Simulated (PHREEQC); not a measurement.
H2SO4 is added in steps, without added water, to 1 kg of water holding 0.0042 mol CuCl2, 0.0048 mol HNO3 and 0.0001 mol FeCl3, at 25 °C. O2 is buffered at 0.21 atm. CO2 from the air is kept out. Only these solids could form: Goethite.

Base run: PHREEQC, ion-association model, phreeqc.dat. Each further column changes one thing. The table gives FeSO4+ (mol/kgw).

```
H2SO4 added (mol)     base  database wateq4f.dat  Davies equation for every ion  Debye-Hückel limiting law  all activity coefficients set to 1
-----------------  -------  --------------------  -----------------------------  -------------------------  ----------------------------------
0                        0                     0                              0                          0                                   0
0.0004875          3.32e-8               3.32e-8                        3.14e-8                    2.84e-8                             4.74e-8
0.000975           9.55e-8               9.55e-8                        9.04e-8                    8.15e-8                             1.37e-7
0.001463           1.95e-7               1.96e-7                        1.85e-7                    1.66e-7                             2.82e-7
0.00195            3.42e-7               3.42e-7                        3.23e-7                    2.89e-7                             4.94e-7
0.002437           5.42e-7               5.43e-7                        5.12e-7                    4.57e-7                             7.87e-7
0.002925           8.06e-7               8.06e-7                        7.60e-7                    6.77e-7                             1.17e-6
0.003413           1.14e-6               1.14e-6                        1.07e-6                    9.55e-7                             1.66e-6
0.0039             1.55e-6               1.56e-6                        1.46e-6                    1.30e-6                             2.26e-6
```

 phreeqc.dat and wateq4f.dat share most of their constants, so their agreement is no independent check. Solids allowed in the column 'database wateq4f.dat': Goethite, Cu(OH)2, Brochantite, Antlerite, Atacamite, Cu2(OH)3NO3, Chalcanthite.
